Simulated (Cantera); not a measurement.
Reactions in the system Ba-N-O

Standard-state values (1 bar) from the NASA 1993 polynomials, evaluated with Cantera. Values are per mole of reaction as written; species without (g) are pure solids or liquids, kept so even where they would boil at 1 bar.

Ba + N2O(g) ⇌ BaO + 2 N(g)

| T (K) | ΔH° (kJ) | ΔS° (J/K) | ΔG° (kJ) | log10 K | condensed phases |
|---|---|---|---|---|---|
| 300 | 315.7 | 96.5 | 286.7 | -49.93 | Ba(s), BaO(s) |
| 1350 | 317.5 | 106.4 | 173.8 | -6.73 | Ba(l), BaO(s) |
| 1400 | 317.6 | 106.5 | 168.5 | -6.29 | Ba(l), BaO(s) |
| 1450 | 317.8 | 106.6 | 163.2 | -5.88 | Ba(l), BaO(s) |
| 1500 | 318.0 | 106.8 | 157.8 | -5.50 | Ba(l), BaO(s) |
| 1550 | 318.2 | 106.9 | 152.5 | -5.14 | Ba(l), BaO(s) |
| 1600 | 318.3 | 107.0 | 147.2 | -4.80 | Ba(l), BaO(s) |
